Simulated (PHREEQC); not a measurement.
Part of a PHREEQC output (ion-association model, wateq4f.dat) (species under 1e-09 mol/kgw left out):

```
Initial solution 1.

-----------------------------Solution composition------------------------------

	Elements           Molality       Moles

	Ca                1.300e-02   1.300e-02
	Na                4.800e-01   4.800e-01
	S(6)              2.530e-01   2.530e-01
	Si                5.100e-07   5.100e-07

----------------------------Description of solution----------------------------

                                       pH  =   7.293      Charge balance
                                       pe  =   4.000
                        Activity of water  =   0.989
                 Ionic strength (mol/kgw)  =   5.995e-01
                       Mass of water (kg)  =   1.000e+00
                 Total alkalinity (eq/kg)  =  -9.039e-17
                       Temperature (°C)  =  25.00
                  Electrical balance (eq)  =   2.445e-13
 Percent error, 100*(Cat-|An|)/(Cat+|An|)  =   0.00
                               Iterations  =   8
                                  Total H  = 1.110124e+02
                                  Total O  = 5.651822e+01

----------------------------Distribution of species----------------------------

                                               Log       Log       Log    mole V
   Species          Molality    Activity  Molality  Activity     Gamma  cm³/mol

   OH-             3.141e-07   1.942e-07    -6.503    -6.712    -0.209     (0)
   H+              6.720e-08   5.097e-08    -7.173    -7.293    -0.120      0.00
   H2O             5.551e+01   9.887e-01     1.744    -0.005     0.000     18.07
Ca            1.300e-02
   CaSO4           7.728e-03   8.872e-03    -2.112    -2.052     0.060     (0)
   Ca+2            5.272e-03   1.335e-03    -2.278    -2.874    -0.596     (0)
   CaOH+           6.161e-09   4.298e-09    -8.210    -8.367    -0.156     (0)
   CaHSO4+         3.580e-09   2.649e-09    -8.446    -8.577    -0.131     (0)
Na            4.800e-01
   Na+             4.092e-01   2.892e-01    -0.388    -0.539    -0.151     (0)
   NaSO4-          7.079e-02   4.826e-02    -1.150    -1.316    -0.166     (0)
S(6)          2.530e-01
   SO4-2           1.745e-01   3.330e-02    -0.758    -1.478    -0.719     (0)
   NaSO4-          7.079e-02   4.826e-02    -1.150    -1.316    -0.166     (0)
   CaSO4           7.728e-03   8.872e-03    -2.112    -2.052     0.060     (0)
   HSO4-           2.522e-07   1.650e-07    -6.598    -6.782    -0.184     (0)
   CaHSO4+         3.580e-09   2.649e-09    -8.446    -8.577    -0.131     (0)
Si            5.100e-07
   H4SiO4          5.074e-07   5.825e-07    -6.295    -6.235     0.060     (0)
   H3SiO4-         2.644e-09   1.685e-09    -8.578    -8.773    -0.196     (0)

------------------------------Saturation indices-------------------------------

  Phase               SI** log IAP   log K(298 K,   1 atm)

  Chalcedony       -2.67     -6.22   -3.55  SiO2
  Cristobalite     -2.64     -6.22   -3.59  SiO2
  Gypsum            0.22     -4.36   -4.58  CaSO4:2H2O
  H2(g)           -22.59    -25.74   -3.15  H2
  H2O(g)           -1.51     -0.00    1.51  H2O
  Mirabilite       -1.49     -2.60   -1.11  Na2SO4:10H2O
  O2(g)           -38.03    -40.92   -2.89  O2
  Portlandite     -11.10     11.70   22.80  Ca(OH)2
  Quartz           -2.24     -6.22   -3.98  SiO2
  Silicagel        -3.21     -6.22   -3.02  SiO2
  SiO2(a)          -3.51     -6.22   -2.71  SiO2
  Thenardite       -2.38     -2.56   -0.18  Na2SO4

**For a gas, SI = log10(fugacity). Fugacity = pressure * phi / 1 atm.
  For ideal gases, phi = 1.
```

Task: What share of the Ca does its main species hold, and what mean charge does dissolved Ca carry?

Result: CaSO4 holds 59 % of the Ca; over all its species the charge per Ca is 0.81.

This is a speciation only: nothing precipitates in the calculation. Examples of supersaturated solids here: Gypsum. Others may be too. Rows of some solids may be left out of the saturation table. The pe isn't typed and stays at its default of 4, so the indices of metals, sulfur and redox gases mean little.
